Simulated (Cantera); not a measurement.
What does this Cantera script print?

```python
import numpy as np
import cantera as ct

gas = ct.Solution("gri30.yaml")
gas.TPX = 1075, 500000, {'C2H4': 1, 'O2': 3.57, 'N2': 25}
reactor = ct.IdealGasConstPressureReactor(gas, energy="on", clone=False)
net = ct.ReactorNet([reactor])
net.rtol, net.atol = 1e-08, 1e-16
show = ['C2H4', 'O2', 'H2', 'CO2', 'CH4']
times = np.geomspace(9e-06, 8, 12)

steps = ct.SolutionArray(gas, extra=["t"])
rows = []
print(f"{'t/s':>10s}{'T/K':>9s}{'P/Pa':>11s}" + "".join(f"{s:>11s}" for s in show))
for t in times:
    while net.time < t:
        t_next = net.step()
        steps.append(gas.state, t=t_next)
    rows.append([np.interp(t, steps.t, y) for y in (steps.T, steps.P, *steps(*show).X.T)])
    print(f"{t:10.3e}{rows[-1][0]:9.1f}{rows[-1][1]:11.4g}" + "".join(f"{x:11.3e}" for x in rows[-1][2:]))
rate = np.gradient(steps.T, steps.t)
print("integrator steps:", len(steps.t))
if steps.T.max() > steps.T[0] + 200:
    print(f"time of steepest temperature rise: {steps.t[rate.argmax()]:.4e} s")
gas.TPX = 1075, 500000, {'C2H4': 1, 'O2': 3.57, 'N2': 25}
gas.equilibrate("HP")
print(f"equilibrium (HP): T = {gas.T:.1f} K  " + "  ".join(f"{s} {gas[s].X[0]:.3e}" for s in show))
```

It prints:

```
       t/s      T/K       P/Pa       C2H4         O2         H2        CO2        CH4
 9.000e-06   1075.0      5e+05  3.382e-02  1.207e-01  9.077e-11  9.032e-22  2.824e-16
 3.126e-05   1075.0      5e+05  3.382e-02  1.207e-01  3.153e-10  1.629e-20  4.208e-15
 1.086e-04   1075.0      5e+05  3.382e-02  1.207e-01  1.095e-09  2.313e-19  4.858e-14
 3.773e-04   1075.0      5e+05  3.382e-02  1.207e-01  3.805e-09  3.843e-18  4.998e-13
 1.311e-03   1075.0      5e+05  3.382e-02  1.207e-01  1.322e-08  7.379e-17  3.926e-12
 4.553e-03   1075.0      5e+05  3.382e-02  1.207e-01  4.592e-08  1.571e-15  2.886e-11
 1.581e-02   1075.0      5e+05  3.382e-02  1.207e-01  1.597e-07  8.965e-14  8.013e-10
 5.494e-02   2238.2      5e+05  1.091e-29  1.918e-02  3.110e-04  6.586e-02  1.608e-19
 1.908e-01   2232.6      5e+05  1.029e-29  1.791e-02  3.112e-04  6.587e-02  1.625e-19
 6.630e-01   2231.6      5e+05  1.019e-29  1.769e-02  3.113e-04  6.587e-02  1.628e-19
 2.303e+00   2231.6      5e+05  1.019e-29  1.769e-02  3.113e-04  6.587e-02  1.628e-19
 8.000e+00   2231.6      5e+05  1.019e-29  1.769e-02  3.113e-04  6.587e-02  1.628e-19
integrator steps: 2226
time of steepest temperature rise: 3.4026e-02 s
equilibrium (HP): T = 2231.6 K  C2H4 1.223e-29  O2 1.769e-02  H2 3.113e-04  CO2 6.587e-02  CH4 2.357e-19
```

Model: GRI-Mech 3.0 (53 species, 325 reactions), integrated in Cantera. GRI-Mech 3.0 was tuned for natural gas; its chemistry of ethylene as a main component is partial and can be far from experiment.
